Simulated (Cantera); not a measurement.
Cantera with NASA thermochemical tables; ideal gases at 1 bar, condensed phases pure. Values are per mole of reaction as written; species without (g) are pure solids or liquids, kept so even where they would boil at 1 bar.

### Question
Between 300 and 1823 K, where is each reaction favourable under standard conditions?
- 2 NO₂(g) + 4 Sr → 4 SrO + N₂(g)

### Answer
- 2 NO₂(g) + 4 Sr → 4 SrO + N₂(g): ΔG° is -2351 kJ at 300 K and -1933 kJ at 1823 K; it stays negative (K > 1). ΔH° is -2441 kJ and ΔS° -279 J/K at 1823 K.
